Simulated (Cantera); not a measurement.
Cantera run:

```python
import numpy as np
import cantera as ct

gas_names = """
    NO2 NO O
""".split()
cond_names = """
    Cr2N(s) Cr(cr) Cr(L) CrN(s)
""".split()


# ... load() reads the species with a 1 bar reference pressure and builds the phases ...
species = {s.name: s for s in load("nasa_gas.yaml", gas_names) + load("nasa_condensed.yaml", cond_names)}
# Each term lists the table entries of one substance; the one whose range holds T is used.
reactions = {
    'Cr2N + NO2(g) = 2 NO(g) + 2 Cr':
        [(-1, ['Cr2N(s)']), (-1, ['NO2']), (2, ['NO']), (2, ['Cr(cr)', 'Cr(L)'])],
    '2 CrN + O(g) = Cr2N + NO(g)':
        [(-2, ['CrN(s)']), (-1, ['O']), (1, ['Cr2N(s)']), (1, ['NO'])],
}


def pick(names, T):
    return next(species[n] for n in names if species[n].thermo.min_temp <= T <= species[n].thermo.max_temp)


results = []
for label, terms in reactions.items():
    print(label)
    print("     T/K   dH/kJ  dS/(J/K)   dG/kJ   log10 K")
    for T in [1223, 1323, 1423, 1523, 1623, 1723, 1823]:
        used = [(nu, pick(names, T)) for nu, names in terms]
        dH = sum(nu * s.thermo.h(T) for nu, s in used) / 1e6
        dS = sum(nu * s.thermo.s(T) for nu, s in used) / 1e3
        dG = dH - T * dS / 1e3
        logK = -dG * 1e6 / (ct.gas_constant * T * np.log(10))
        results.append((label, T, dH, dS, dG, logK, [s.name for _, s in used]))
        print(f"{T:8g} {dH:8.1f} {dS:8.1f} {dG:8.1f} {logK:8.2f}")
```

Result:

```
Cr2N + NO2(g) = 2 NO(g) + 2 Cr
     T/K   dH/kJ  dS/(J/K)   dG/kJ   log10 K
    1223    265.9    153.7     78.0    -3.33
    1323    265.0    152.9     62.6    -2.47
    1423    264.1    152.3     47.4    -1.74
    1523    263.4    151.8     32.2    -1.10
    1623    262.9    151.5     17.0    -0.55
    1723    262.5    151.3      1.9    -0.06
    1823    262.3    151.1    -13.3     0.38
2 CrN + O(g) = Cr2N + NO(g)
     T/K   dH/kJ  dS/(J/K)   dG/kJ   log10 K
    1223    -56.5     24.6    -86.5     3.70
    1323    -56.2     24.8    -89.0     3.51
    1423    -55.8     25.1    -91.5     3.36
    1523    -55.2     25.5    -94.0     3.22
    1623    -54.4     26.0    -96.6     3.11
    1723    -53.5     26.5    -99.2     3.01
    1823    -52.4     27.1   -101.9     2.92
```

Source: NASA polynomial tables (part measured, part estimated), evaluated in Cantera. Condensed species are held in their standard states even where they would react or evaporate.
